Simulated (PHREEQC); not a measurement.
PHREEQC input (ion-association model, phreeqc.dat):

```
SOLUTION 1
  temp 65
  units mol/kgw
  pH 7 charge
  F 0.00266
  N(-3) 0.00046
  Si 2e-06
END
```

Output:

```
Initial solution 1.

-----------------------------Solution composition------------------------------

	Elements           Molality       Moles

	F                 2.660e-03   2.660e-03
	N(-3)             4.600e-04   4.600e-04
	Si                2.000e-06   2.000e-06

----------------------------Description of solution----------------------------

                                       pH  =   3.278      Charge balance
                                       pe  =   4.000
    Specific Conductance (µS/cm,  65°C)  = 561
                        Density (g/cm³)  =   0.98058
                               Volume (L)  =   1.01987
                        Activity of water  =   1.000
                 Ionic strength (mol/kgw)  =   1.007e-03
                       Mass of water (kg)  =   1.000e+00
                 Total alkalinity (eq/kg)  =  -2.200e-03
                       Temperature (°C)  =  65.00
                  Electrical balance (eq)  =  -4.471e-17
 Percent error, 100*(Cat-|An|)/(Cat+|An|)  =  -0.00
                               Iterations  =  10
                                  Total H  = 1.110165e+02
                                  Total O  = 5.550622e+01

----------------------------Distribution of species----------------------------

                                               Log       Log       Log    mole V
   Species          Molality    Activity  Molality  Activity     Gamma  cm³/mol

   H+              5.469e-04   5.271e-04    -3.262    -3.278    -0.016      0.00
   OH-             2.478e-10   2.384e-10    -9.606    -9.623    -0.017     -4.08
   H2O             5.551e+01   9.999e-01     1.744    -0.000     0.000     18.37
F             2.660e-03
   HF              1.646e-03   1.646e-03    -2.784    -2.784     0.000     13.65
   F-              9.996e-04   9.615e-04    -3.000    -3.017    -0.017     -1.98
   HF2-            7.230e-06   6.956e-06    -5.141    -5.158    -0.017     22.55
   SiF6-2          8.348e-09   7.162e-09    -8.078    -8.145    -0.067     42.72
H(0)          2.769e-18
   H2              1.384e-18   1.385e-18   -17.859   -17.859     0.000     28.58
N(-3)         4.600e-04
   NH4+            4.600e-04   4.423e-04    -3.337    -3.354    -0.017     18.18
   NH3             5.696e-09   5.697e-09    -8.244    -8.244     0.000     24.73
O(0)          0.000e+00
   O2              0.000e+00   0.000e+00   -45.281   -45.281     0.000     32.59
Si            2.000e-06
   H4SiO4          1.992e-06   1.992e-06    -5.701    -5.701     0.000     49.88
   SiF6-2          8.348e-09   7.162e-09    -8.078    -8.145    -0.067     42.72
   H3SiO4-         1.724e-12   1.659e-12   -11.763   -11.780    -0.017     27.83
   H2SiO4-2        1.951e-21   1.675e-21   -20.710   -20.776    -0.066     (0)

------------------------------Saturation indices-------------------------------

  Phase               SI** log IAP   log K(338 K,   1 atm)

  Chalcedony       -2.56     -5.70   -3.14  SiO2
  H2(g)           -14.72    -17.86   -3.14  H2
  H2O(g)           -0.61     -0.00    0.61  H2O
  NH3(g)           -9.32     -8.24    1.08  NH3
  O2(g)           -42.20    -45.28   -3.08  O2
  Quartz           -2.24     -5.70   -3.46  SiO2
  SiO2(a)          -3.28     -5.70   -2.42  SiO2

**For a gas, SI = log10(fugacity). Fugacity = pressure * phi / 1 atm.
  For ideal gases, phi = 1.
```

Precipitation was switched off in this run. Away from 25 °C the constants follow the database's enthalpies or fits; those with neither stay at their 25 °C values. SiF6-2 is the database's only silicon fluoride. Rows of some solids may be left out of the saturation table. The pe isn't typed and stays at its default of 4, so the indices of metals, sulfur and redox gases mean little. Solids whose constants lack an enthalpy keep their 25 °C log K in the table.
